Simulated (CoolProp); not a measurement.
1-butene at 252.54 K and 0.0191 MPa is compressed adiabatically to 0.134 MPa with isentropic efficiency 0.8. Each further row changes one setting.

Values from CoolProp's reference Helmholtz-energy equation of state, Lemmon 2005. It is a short technical equation, of lower accuracy than the large ones.

```json
[
 {"case": "as stated", "work (kJ/kg)": "99.4", "final temperature (K)": "322.1", "final density (kg/m³)": "2.89"},
 {"case": "efficiency 1", "work (kJ/kg)": "79.6", "final temperature (K)": "309.9", "final density (kg/m³)": "3.02"},
 {"case": "efficiency 0.65", "work (kJ/kg)": "122", "final temperature (K)": "335.8", "final density (kg/m³)": "2.76"}
]
```
